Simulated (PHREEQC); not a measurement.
PHREEQC input (ion-association model, phreeqc.dat):

```
SOLUTION_MASTER_SPECIES
  Tma  Tma+  0  Tma  74.145  # tetramethylammonium, taken as a free cation
SOLUTION_SPECIES
  Tma+ = Tma+
    -log_k 0
    -gamma 4.0 0
SOLUTION 1
  temp 25
  units mol/kgw
  pH 7 charge
  F 0.075063
  Tma 6.3e-05
  P 0.00011
END
```

Output (species under 1e-12 mol/kgw left out):

```
Initial solution 1.

-----------------------------Solution composition------------------------------

	Elements           Molality       Moles

	F                 7.506e-02   7.506e-02
	P                 1.100e-04   1.100e-04
	Tma               6.300e-05   6.300e-05

----------------------------Description of solution----------------------------

                                       pH  =   2.129      Charge balance
                                       pe  =   4.000
    Specific Conductance (µS/cm,  25°C)  = 2982
                        Density (g/cm³)  =   0.99771
                               Volume (L)  =   1.00381
                        Activity of water  =   0.999
                 Ionic strength (mol/kgw)  =   8.143e-03
                       Mass of water (kg)  =   1.000e+00
                 Total alkalinity (eq/kg)  =  -7.511e-02
                       Temperature (°C)  =  25.00
                  Electrical balance (eq)  =  -8.236e-15
 Percent error, 100*(Cat-|An|)/(Cat+|An|)  =  -0.00
                               Iterations  =   9
                                  Total H  = 1.110878e+02
                                  Total O  = 5.550666e+01

----------------------------Distribution of species----------------------------

                                               Log       Log       Log    mole V
   Species          Molality    Activity  Molality  Activity     Gamma  cm³/mol

   H+              8.080e-03   7.432e-03    -2.093    -2.129    -0.036      0.00
   OH-             1.497e-12   1.360e-12   -11.825   -11.866    -0.042     -4.04
   H2O             5.551e+01   9.986e-01     1.744    -0.001     0.000     18.07
F             7.506e-02
   HF              6.535e-02   6.548e-02    -1.185    -1.184     0.001     12.50
   F-              6.466e-03   5.874e-03    -2.189    -2.231    -0.042     -1.26
   HF2-            1.622e-03   1.476e-03    -2.790    -2.831    -0.041     22.12
P             1.100e-04
   H2PO4-          5.509e-05   5.028e-05    -4.259    -4.299    -0.040     33.27
   H3PO4           5.491e-05   5.501e-05    -4.260    -4.260     0.001     47.41
   HPO4-2          6.076e-10   4.200e-10    -9.216    -9.377    -0.160      6.93
Tma           6.300e-05
   Tma+            6.300e-05   5.731e-05    -4.201    -4.242    -0.041     (0)

------------------------------Saturation indices-------------------------------

  Phase               SI** log IAP   log K(298 K,   1 atm)

  H2(g)           -12.31    -15.41   -3.10  H2
  H2O(g)           -1.50     -0.00    1.50  H2O
  O2(g)           -58.67    -61.57   -2.89  O2

**For a gas, SI = log10(fugacity). Fugacity = pressure * phi / 1 atm.
  For ideal gases, phi = 1.
```

This is a speciation only: nothing precipitates in the calculation. Species that the database lacks are ignored. (CH3)4N+ isn't in the database: it is added as a free cation with an ion size of 4 Å. Rows of some solids may be left out of the saturation table. The pe isn't typed and stays at its default of 4, so the indices of metals, sulfur and redox gases mean little. The printed conductance leaves out ions that have no diffusion coefficient in the database.
